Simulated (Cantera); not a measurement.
A Cantera script and its output.

```python
import numpy as np
import cantera as ct

gas = ct.Solution("gri30.yaml")
gas.TPX = 1500, 500000, {'C2H6': 0.0054, 'O2': 0.0065, 'N2': 1}
reactor = ct.IdealGasConstPressureReactor(gas, energy="off", clone=False)
net = ct.ReactorNet([reactor])
net.rtol, net.atol = 1e-08, 1e-18
show = ['C2H6', 'O2', 'NO', 'O', 'CH2']
times = np.geomspace(7e-06, 300, 12)

steps = ct.SolutionArray(gas, extra=["t"])
rows = []
print(f"{'t/s':>10s}{'T/K':>9s}{'P/Pa':>11s}" + "".join(f"{s:>11s}" for s in show))
for t in times:
    while net.time < t:
        t_next = net.step()
        steps.append(gas.state, t=t_next)
    rows.append([np.interp(t, steps.t, y) for y in (steps.T, steps.P, *steps(*show).X.T)])
    print(f"{t:10.3e}{rows[-1][0]:9.1f}{rows[-1][1]:11.4g}" + "".join(f"{x:11.3e}" for x in rows[-1][2:]))
rate = np.gradient(steps.T, steps.t)
print("integrator steps:", len(steps.t))
if steps.T.max() > steps.T[0] + 200:
    print(f"time of steepest temperature rise: {steps.t[rate.argmax()]:.4e} s")
gas.TPX = 1500, 500000, {'C2H6': 0.0054, 'O2': 0.0065, 'N2': 1}
gas.equilibrate("TP")
print(f"equilibrium (TP): T = {gas.T:.1f} K  " + "  ".join(f"{s} {gas[s].X[0]:.3e}" for s in show))
```

Result:

```
       t/s      T/K       P/Pa       C2H6         O2         NO          O        CH2
 7.000e-06   1500.0      5e+05  5.275e-03  6.421e-03  3.686e-13  1.052e-07  1.233e-08
 3.459e-05   1500.0      5e+05  4.316e-03  6.305e-03  8.103e-10  9.051e-07  2.142e-07
 1.709e-04   1500.0      5e+05  4.357e-04  4.620e-03  3.674e-08  2.956e-06  1.112e-06
 8.444e-04   1500.0      5e+05  2.178e-05  1.329e-03  1.621e-07  2.648e-07  2.693e-07
 4.172e-03   1500.0      5e+05  6.592e-06  3.920e-04  1.137e-07  2.347e-08  3.473e-08
 2.062e-02   1500.0      5e+05  1.340e-06  8.614e-05  7.635e-08  1.647e-09  3.891e-09
 1.019e-01   1500.0      5e+05  3.415e-07  7.544e-06  5.513e-08  6.646e-11  3.908e-10
 5.033e-01   1500.0      5e+05  2.364e-07  1.533e-09  2.488e-08  3.298e-13  1.950e-10
 2.487e+00   1500.0      5e+05  1.364e-07  9.020e-14  3.286e-09  2.835e-13  1.527e-10
 1.229e+01   1500.0      5e+05  6.360e-08  6.398e-14  2.609e-09  2.636e-13  9.977e-11
 6.072e+01   1500.0      5e+05  2.234e-08  3.069e-14  1.812e-09  2.346e-13  4.079e-11
 3.000e+02   1500.0      5e+05  2.611e-09  1.354e-14  1.163e-09  2.016e-13  9.520e-12
integrator steps: 2427
equilibrium (TP): T = 1500.0 K  C2H6 7.861e-19  O2 1.030e-14  NO 3.027e-10  O 1.852e-13  CH2 1.350e-16
```

Cantera simulation using GRI-Mech 3.0 (53 species, 325 reactions); the numbers are that mechanism's predictions, not measurements.
